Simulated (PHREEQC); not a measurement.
Solution (25 °C): 0.41 mol/kgw MgSO4 and 0.006 mol/kgw Na2B4O7. Closed to the air; pH follows from the charge balance.

Model: Pitzer model, pitzer.dat, run in PHREEQC.

```csv
quantity,before,after
pH,8.46,8.95
ionic strength (mol/kgw),1.64,1.24
B(OH)3 (mol/kgw),0.0120,0.0118
B(OH)4- (mol/kgw),0.00641,0.0118
B3O3(OH)4- (mol/kgw),4.57e-5,9.98e-5
B4O5(OH)4-2 (mol/kgw),5.46e-6,1.68e-5
"SI of Boric_acid,s (B(OH)3)",-1.89,-1.96
SI of NaBO2:4H2O (NaBO2:4H2O),-5.15,-2.99
```

What was changed between the two runs?
A) MgSO4 replaced by Na2SO4 at the same molality
B) MgSO4 left out
C) Na2B4O7 from 0.006 to 0.03 mol/kgw

A, MgSO4 replaced by Na2SO4 at the same molality

No solid was allowed to form. In brines, pH and single-ion activities rest on the MacInnes convention.
